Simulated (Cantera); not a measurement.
Charge: 1 mol CO₂, 0.039 mol H₂O, at 1400 °C and 4.00 bar.

Method: chemical equilibrium by Gibbs-energy minimisation in Cantera with the NASA 1993 tables (ideal gas, pure condensed phases). Candidate condensed phases: C, C₆H₆, C₇H₈, C₈H₁₈, H₂O; 110 gas species. Equilibrium is a limit: real reactors are often held back by kinetics, nucleation or transport.

Base state: CO₂ 0.961, H₂O 0.0375, CO 0.00105, O₂ 0.000524, OH 2.92e-5, H₂ 1.24e-5 (mole fractions); condensed: gas only.

Question: What changes in the equilibrium state with this change: CO₂ replaced by SF₆?

Answer: 
```tsv
species	before	after
SF₆	0	0.747
F	0	0.106
HF	0	0.0642
CO₂	0.961	0
SF₄	0	0.0621
H₂O	0.0375	<1e-9
SO₂F₂	0	0.00972
SF₅	0	0.00197
SOF₂	0	0.00177
F₂	0	0.00150
CO	0.00105	0
```
The tables' values for SF₅, SOF₂, SF₃ are old estimates; treat these amounts as uncertain. Further candidate phases: H₂SO₄, S.

Question: What changes in the equilibrium state with this change: temperature from 1400 °C to 2800 °C?

Answer: 
```tsv
species	before	after
CO₂	0.961	0.502
CO	0.00105	0.297
O₂	0.000524	0.133
O	3.83e-7	0.0263
OH	2.92e-5	0.0171
H₂O	0.0375	0.0192
H	2.01e-7	0.00381
HO₂	5.70e-9	2.12e-5
```
